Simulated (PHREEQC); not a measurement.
Synthetic water in mg/kgw, 9.3 °C, pH 7.03:

| constituent | mg/kgw |
|---|---|
| Na | 2650 |
| K | 2.54 |
| Ca | 273 |
| Mg | 134 |
| Cl | 3880 |
| S(6) as SO4 | 1080 |
| Alkalinity as HCO3 | 7.21 |
| Si as SiO2 | 16.6 |
| Sr | 8.05 |
| Ba | 2.35 |
| Br | 56.6 |

Valence states are taken as typed.

Model: Pitzer model, pitzer.dat, run in PHREEQC.

Each row changes one thing in this solution. Precipitation was switched off in this run.

```csv
case,HCO3- (mol/kgw),CO2 (mol/kgw),H3SiO4- (mol/kgw),CO3-2 (mol/kgw),MgCO3 (mol/kgw),HSO4- (mol/kgw),SI of Celestite (SrSO4),SI of Gypsum (CaSO4:2H2O)
as made,0.000118,2.59e-5,3.58e-7,1.28e-7,3.98e-8,2.04e-8,-0.55,-0.66
pH from 7.03 to 6.73 at the same alkalinity,0.000118,5.19e-5,1.79e-7,6.42e-8,2.01e-8,4.08e-8,-0.55,-0.66
Mg from 134 to 268 mg/kgw,0.000117,2.52e-5,3.66e-7,1.32e-7,?,1.95e-8,-0.58,-0.69
all concentrations times 3 at the same typed pH,0.000351,6.25e-5,1.41e-6,6.39e-7,?,3.45e-8,?,-0.13
pH from 7.03 to 6.53 at the same alkalinity,0.000118,?,1.13e-7,4.06e-8,1.27e-8,6.46e-8,-0.55,-0.66
Sr from 8.05 to 16.1 mg/kgw,0.000118,2.59e-5,3.58e-7,1.28e-7,3.98e-8,2.04e-8,-0.25,-0.66
```

Problem. Complete the blanks.

Solution. 
- Mg from 134 to 268 mg/kgw, MgCO3 (mol/kgw): 7.68e-8
- all concentrations times 3 at the same typed pH, MgCO3 (mol/kgw): 2.34e-7
- all concentrations times 3 at the same typed pH, SI of Celestite (SrSO4): -0.02
- pH from 7.03 to 6.53 at the same alkalinity, CO2 (mol/kgw): 8.25e-5

Some of these states are supersaturated (in Barite, for instance). At this temperature some constants are extrapolated from 25 °C, and those without enthalpy data are left unchanged.
